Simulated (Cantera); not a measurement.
Source: NASA polynomial tables (part measured, part estimated), evaluated in Cantera. Values are per mole of reaction as written; species without (g) are pure solids or liquids, kept so even where they would boil at 1 bar. VN, VO: taken at fixed stoichiometry.

Q: Between 398 and 1448 K, where is each reaction favourable under standard conditions?
- 2 O3(g) + 3 VN ⇌ 3 V + 3 NO2(g)
- VO + NH3(g) ⇌ VN + H2(g) + OH(g)

A: 
- 2 O3(g) + 3 VN ⇌ 3 V + 3 NO2(g): ΔG° is 384 kJ at 398 K and 178 kJ at 1448 K; it stays positive (K < 1). ΔH° is 446 kJ and ΔS° 185 J/K at 1448 K.
- VO + NH3(g) ⇌ VN + H2(g) + OH(g): ΔG° is 252 kJ at 398 K and 116 kJ at 1448 K; it stays positive (K < 1). ΔH° is 302 kJ and ΔS° 128 J/K at 1448 K.
